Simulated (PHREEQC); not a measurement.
Part of a PHREEQC output (ion-association model, phreeqc.dat) (species under 1e-09 mol/kgw left out):

```
Initial solution 1.

-----------------------------Solution composition------------------------------

	Elements           Molality       Moles

	Ca                1.100e-02   1.100e-02
	Cl                2.860e-02   2.860e-02
	F                 2.200e-02   2.200e-02
	K                 6.600e-03   6.600e-03

----------------------------Description of solution----------------------------

                                       pH  =   2.440      Charge balance
                                       pe  =   4.000
    Specific Conductance (µS/cm,  25°C)  = 4830
                        Density (g/cm³)  =   0.99858
                               Volume (L)  =   1.00357
                        Activity of water  =   0.999
                 Ionic strength (mol/kgw)  =   4.383e-02
                       Mass of water (kg)  =   1.000e+00
                 Total alkalinity (eq/kg)  =  -2.200e-02
                       Temperature (°C)  =  25.00
                  Electrical balance (eq)  =   8.477e-12
 Percent error, 100*(Cat-|An|)/(Cat+|An|)  =   0.00
                               Iterations  =   7
                                  Total H  = 1.110344e+02
                                  Total O  = 5.550622e+01

----------------------------Distribution of species----------------------------

                                               Log       Log       Log    mole V
   Species          Molality    Activity  Molality  Activity     Gamma  cm³/mol

   H+              4.226e-03   3.631e-03    -2.374    -2.440    -0.066      0.00
   H2O             5.551e+01   9.988e-01     1.744    -0.001     0.000     18.07
Ca            1.100e-02
   Ca+2            1.100e-02   5.380e-03    -1.959    -2.269    -0.311    -17.65
Cl            2.860e-02
   Cl-             2.860e-02   2.353e-02    -1.544    -1.628    -0.085     18.24
F             2.200e-02
   HF              1.751e-02   1.769e-02    -1.757    -1.752     0.004     12.50
   F-              3.960e-03   3.248e-03    -2.402    -2.488    -0.086     -1.15
   HF2-            2.660e-04   2.204e-04    -3.575    -3.657    -0.082     22.23
K             6.600e-03
   K+              6.600e-03   5.422e-03    -2.180    -2.266    -0.085      9.16

------------------------------Saturation indices-------------------------------

  Phase               SI** log IAP   log K(298 K,   1 atm)

  Fluorite          3.35     -7.25  -10.60  CaF2
  H2(g)           -12.93    -16.03   -3.10  H2
  H2O(g)           -1.50     -0.00    1.50  H2O
  O2(g)           -57.43    -60.32   -2.89  O2
  Sylvite          -4.79     -3.89    0.90  KCl

**For a gas, SI = log10(fugacity). Fugacity = pressure * phi / 1 atm.
  For ideal gases, phi = 1.
```

Question: What share of the F does its main species hold, and what mean charge does dissolved F carry?

Answer: HF holds 80 % of the F; over all its species the charge per F is -0.19.

No solid was allowed to form. The solution is supersaturated, for example in Fluorite, so a real one may precipitate; this is no full list. Rows of some solids may be left out of the saturation table. The pe isn't typed and stays at its default of 4, so the indices of metals, sulfur and redox gases mean little.
